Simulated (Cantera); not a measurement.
A perfectly stirred reactor is fed with 6.04 % C2H4, 19.7 % O2, 74.3 % N2, equivalence ratio 0.92, at 3750 Torr; it is adiabatic with a 775 K inlet, and is followed from long to short residence time, starting on the burning branch (τ in s: 0.027, 0.015, 0.0088, 0.005, 0.0029, 0.0016, 0.00093, 0.00053, 0.0003, 0.00017, 9.9e-05, 5.6e-05).

Model: GRI-Mech 3.0 (53 species, 325 reactions), integrated in Cantera. GRI-Mech 3.0 was tuned for natural gas; its chemistry of ethylene as a main component is partial and can be far from experiment.

Q: Predict: blow-out, bracketed by the residence times tried; x(C2H4) at τ = 27.0 ms; x(O2) at τ = 27.0 ms; x(N2O) at τ = 27.0 ms; x(HCN) at τ = 27.0 ms; x(HO2) at τ = 27.0 ms; x(C2H4) at τ = 0.930 ms; x(O2) at τ = 0.930 ms; x(N2O) at τ = 0.930 ms; x(HCN) at τ = 0.930 ms; x(HO2) at τ = 0.930 ms.

A: 
| Quantity | Result |
|---|---|
| blow-out, bracketed by the residence times tried | burning at 56.0 µs, the shortest tried |
| x(C2H4) at τ = 27.0 ms | 4.04e-7 |
| x(O2) at τ = 27.0 ms | 0.0204 |
| x(N2O) at τ = 27.0 ms | 9.70e-7 |
| x(HCN) at τ = 27.0 ms | 1.59e-7 |
| x(HO2) at τ = 27.0 ms | 4.89e-6 |
| x(C2H4) at τ = 0.930 ms | 9.64e-6 |
| x(O2) at τ = 0.930 ms | 0.0247 |
| x(N2O) at τ = 0.930 ms | 9.76e-7 |
| x(HCN) at τ = 0.930 ms | 1.19e-6 |
| x(HO2) at τ = 0.930 ms | 5.95e-6 |
